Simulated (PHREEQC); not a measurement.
## Buffer (model solution)

Make-up at 20 °C: 0.02 mol/kgw NaHCO3, 0.012 mol/kgw NaF and 0.043 mol/kgw KCl. Closed to the air; pH follows from the charge balance.

Equilibrium calculation in PHREEQC: ion-association model, phreeqc.dat.

Question: Give the saturation index SI = log(IAP/K) of Halite (NaCl), Sylvite (KCl), before anything precipitates. Which could form?

Answer: Halite -4.63; Sylvite -3.81. All of them are undersaturated. (pH 8.15.)
